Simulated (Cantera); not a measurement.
Predominance diagram of Mg at 627 °C against the partial pressures of O₂ and Cl₂ (log10, bar). Standard-state values (1 bar) from the NASA 1993 polynomials, evaluated with Cantera. Candidates: Mg(s), MgCl₂(s), MgO(s). Only these pure phases compete in this equilibrium. Not in the tables: oxide halides.

```
log p(Cl₂) \ log p(O₂)
        columns: -21, -19.9, -18.8, -17.7, -16.6, -15.5, -14.4, -13.3, -12.2, -11.1, -9.9, -8.8, -7.7, -6.6, -5.5, -4.4, -3.3, -2.2, -1.1, 0
      0  A A A A A A A A A A A A A A A A A A A B
   -3.6  A A A A A A A A A A A A B B B B B B B B
   -7.1  A A A A A A B B B B B B B B B B B B B B
  -10.7  B B B B B B B B B B B B B B B B B B B B
  -14.2  B B B B B B B B B B B B B B B B B B B B
  -17.8  B B B B B B B B B B B B B B B B B B B B
  -21.3  B B B B B B B B B B B B B B B B B B B B
  -24.9  B B B B B B B B B B B B B B B B B B B B
  -28.4  B B B B B B B B B B B B B B B B B B B B
    -32  B B B B B B B B B B B B B B B B B B B B
```

A: MgCl₂(s); B: MgO(s).
